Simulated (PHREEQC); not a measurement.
PHREEQC input (ion-association model, phreeqc.dat):

```
SOLUTION 1
  temp 33
  units mol/kgw
  pH 7 charge
  N(5) 0.045
  Si 4.1e-05
  B 0.08
  Br 0.04
END
```

Output (species under 1e-10 mol/kgw left out):

```
Initial solution 1.

-----------------------------Solution composition------------------------------

	Elements           Molality       Moles

	B                 8.000e-02   8.000e-02
	Br                4.000e-02   4.000e-02
	N(5)              4.500e-02   4.500e-02
	Si                4.100e-05   4.100e-05

----------------------------Description of solution----------------------------

                                       pH  =   1.151      Charge balance
                                       pe  =   4.000
    Specific Conductance (µS/cm,  33°C)  = 35936
                        Density (g/cm³)  =   1.00014
                               Volume (L)  =   1.01089
                        Activity of water  =   0.996
                 Ionic strength (mol/kgw)  =   8.500e-02
                       Mass of water (kg)  =   1.000e+00
                 Total alkalinity (eq/kg)  =  -8.500e-02
                       Temperature (°C)  =  33.00
                  Electrical balance (eq)  =   3.771e-13
 Percent error, 100*(Cat-|An|)/(Cat+|An|)  =   0.00
                               Iterations  =   7
                                  Total H  = 1.113376e+02
                                  Total O  = 5.588138e+01

----------------------------Distribution of species----------------------------

                                               Log       Log       Log    mole V
   Species          Molality    Activity  Molality  Activity     Gamma  cm³/mol

   H+              8.500e-02   7.056e-02    -1.071    -1.151    -0.081      0.00
   H2O             5.551e+01   9.957e-01     1.744    -0.002     0.000     18.11
B             8.000e-02
   H3BO3           8.000e-02   8.158e-02    -1.097    -1.088     0.009     39.78
   H2BO3-          9.735e-10   7.670e-10    -9.012    -9.115    -0.104     (0)
Br            4.000e-02
   Br-             4.000e-02   3.055e-02    -1.398    -1.515    -0.117     25.10
N(5)          4.500e-02
   NO3-            4.500e-02   3.437e-02    -1.347    -1.464    -0.117     30.42
Si            4.100e-05
   H4SiO4          4.100e-05   4.181e-05    -4.387    -4.379     0.009     51.47

------------------------------Saturation indices-------------------------------

  Phase               SI** log IAP   log K(306 K,   1 atm)

  Chalcedony       -0.91     -4.38   -3.46  SiO2
  H2(g)           -10.37    -13.49   -3.12  H2
  H2O(g)           -1.31     -0.00    1.30  H2O
  O2(g)           -59.95    -62.90   -2.95  O2
  Quartz           -0.51     -4.38   -3.87  SiO2
  SiO2(a)          -1.73     -4.38   -2.65  SiO2

**For a gas, SI = log10(fugacity). Fugacity = pressure * phi / 1 atm.
  For ideal gases, phi = 1.
```

No solid was allowed to form. Species that the database lacks are ignored. Rows of some solids may be left out of the saturation table. The pe isn't typed and stays at its default of 4, so the indices of metals, sulfur and redox gases mean little. Solids whose constants lack an enthalpy keep their 25 °C log K in the table.
